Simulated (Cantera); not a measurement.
**Reactions in the system H-Hg-O**

Standard-state values (1 bar) from the NASA 1993 polynomials, evaluated with Cantera. Values are per mole of reaction as written; species without (g) are pure solids or liquids, kept so even where they would boil at 1 bar.

Hg(g) + H2O2(g) ⇌ H2O(g) + HgO

```json
[
 {"T (K)": "423", "ΔH° (kJ)": "-255.8", "ΔS° (J/K)": "-145.1", "ΔG° (kJ)": "-194.4", "log10 K": "24.01"},
 {"T (K)": "498", "ΔH° (kJ)": "-254.6", "ΔS° (J/K)": "-142.6", "ΔG° (kJ)": "-183.6", "log10 K": "19.26"},
 {"T (K)": "573", "ΔH° (kJ)": "-253.4", "ΔS° (J/K)": "-140.3", "ΔG° (kJ)": "-173.0", "log10 K": "15.77"},
 {"T (K)": "648", "ΔH° (kJ)": "-252.2", "ΔS° (J/K)": "-138.3", "ΔG° (kJ)": "-162.6", "log10 K": "13.10"},
 {"T (K)": "723", "ΔH° (kJ)": "-251.0", "ΔS° (J/K)": "-136.5", "ΔG° (kJ)": "-152.3", "log10 K": "11.00"},
 {"T (K)": "798", "ΔH° (kJ)": "-249.7", "ΔS° (J/K)": "-134.8", "ΔG° (kJ)": "-142.1", "log10 K": "9.30"},
 {"T (K)": "873", "ΔH° (kJ)": "-248.4", "ΔS° (J/K)": "-133.3", "ΔG° (kJ)": "-132.0", "log10 K": "7.90"},
 {"T (K)": "948", "ΔH° (kJ)": "-247.1", "ΔS° (J/K)": "-131.9", "ΔG° (kJ)": "-122.1", "log10 K": "6.73"}
]
```
